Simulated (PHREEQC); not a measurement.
Dissolve 0.23 mol SrCl2, 0.0089 mol Na2SO4 and 0.37 mol NaCl per kg of water at 20 °C. Closed to the air; pH follows from the charge balance.

Computed with PHREEQC (ion-association model, wateq4f.dat).

Problem. The ionic strength comes out as 1.07 mol/kgw. What activity coefficients do SO4-2, Na+, Cl-, NaSO4-, Sr+2 get?

Solution. SO4-2 0.15, Na+ 0.72, Cl- 0.60, NaSO4- 0.65, Sr+2 0.24.

This is a speciation only: nothing precipitates in the calculation. Examples of supersaturated solids here: Celestite. Others may be too. The ionic strength is past about 0.7 mol/kgw, beyond the range of this activity model, so the values are rough.
